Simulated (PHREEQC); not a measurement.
Part of a PHREEQC output (ion-association model, phreeqc.dat) (species under 1e-09 mol/kgw left out):

```
Initial solution 1.

-----------------------------Solution composition------------------------------

	Elements           Molality       Moles

	Li                3.200e-02   3.200e-02
	N(-3)             5.000e-02   5.000e-02
	S(6)              6.600e-02   6.600e-02

----------------------------Description of solution----------------------------

                                       pH  =   1.719      Charge balance
                                       pe  =   4.000
    Specific Conductance (µS/cm,  25°C)  = 14889
                        Density (g/cm³)  =   1.00196
                               Volume (L)  =   1.00554
                        Activity of water  =   0.997
                 Ionic strength (mol/kgw)  =   1.302e-01
                       Mass of water (kg)  =   1.000e+00
                 Total alkalinity (eq/kg)  =  -5.000e-02
                       Temperature (°C)  =  25.00
                  Electrical balance (eq)  =  -2.827e-14
 Percent error, 100*(Cat-|An|)/(Cat+|An|)  =  -0.00
                               Iterations  =   9
                                  Total H  = 1.112624e+02
                                  Total O  = 5.577022e+01

----------------------------Distribution of species----------------------------

                                               Log       Log       Log    mole V
   Species          Molality    Activity  Molality  Activity     Gamma  cm³/mol

   H+              2.346e-02   1.911e-02    -1.630    -1.719    -0.089      0.00
   H2O             5.551e+01   9.972e-01     1.744    -0.001     0.000     18.07
Li            3.200e-02
   Li+             3.051e-02   2.382e-02    -1.515    -1.623    -0.108     -1.10
   LiSO4-          1.485e-03   1.138e-03    -2.828    -2.944    -0.116     (0)
N(-3)         5.000e-02
   NH4+            4.414e-02   3.183e-02    -1.355    -1.497    -0.142     18.20
   NH4SO4-         5.856e-03   4.490e-03    -2.232    -2.348    -0.115     38.24
S(6)          6.600e-02
   SO4-2           3.212e-02   1.095e-02    -1.493    -1.961    -0.467     15.76
   HSO4-           2.654e-02   2.035e-02    -1.576    -1.692    -0.115     40.58
   NH4SO4-         5.856e-03   4.490e-03    -2.232    -2.348    -0.115     38.24
   LiSO4-          1.485e-03   1.138e-03    -2.828    -2.944    -0.116     (0)

------------------------------Saturation indices-------------------------------

  Phase               SI** log IAP   log K(298 K,   1 atm)

  H2(g)           -11.49    -14.59   -3.10  H2
  H2O(g)           -1.50     -0.00    1.50  H2O
  NH3(g)          -10.82     -9.02    1.80  NH3
  O2(g)           -60.32    -63.21   -2.89  O2

**For a gas, SI = log10(fugacity). Fugacity = pressure * phi / 1 atm.
  For ideal gases, phi = 1.
```

### Question
What share of the S does its main species hold, and what mean charge does dissolved S carry?

### Answer
SO4-2 holds 49 % of the S; over all its species the charge per S is -1.49.

This is a speciation only: nothing precipitates in the calculation. Rows of some solids may be left out of the saturation table. The pe isn't typed and stays at its default of 4, so the indices of metals, sulfur and redox gases mean little. The printed conductance leaves out ions that have no diffusion coefficient in the database.
